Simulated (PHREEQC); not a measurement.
1.1 mol of Pyrite (FeS2) reacts with 1 kg of water holding 40 mmol/kgw HCl and 1.8 mmol/kgw KCl at 25 °C by the database's rate law, with log area -0.2 (m² per mol), exponents 0.67, 0.5 (O2) and -0.11 (H+). O2 is buffered at 0.21 atm. CO2 from the air is kept out. Solids allowed: Hematite, Sylvite, Jarosite-K. Others were left out.

All values are PHREEQC results (ion-association model, phreeqc.dat), not measurements.

### Question
Predict dissolved Fe (mol/kgw) at time (s) = 111000, 1110000, 1760000, 4420000.

### Answer
| time (s) | dissolved Fe (mol/kgw) |
|---|---|
| 111000 | 2.69e-6 |
| 1110000 | 2.96e-6 |
| 1760000 | 3.15e-6 |
| 4420000 | 3.92e-6 |

Species that the database lacks are ignored.
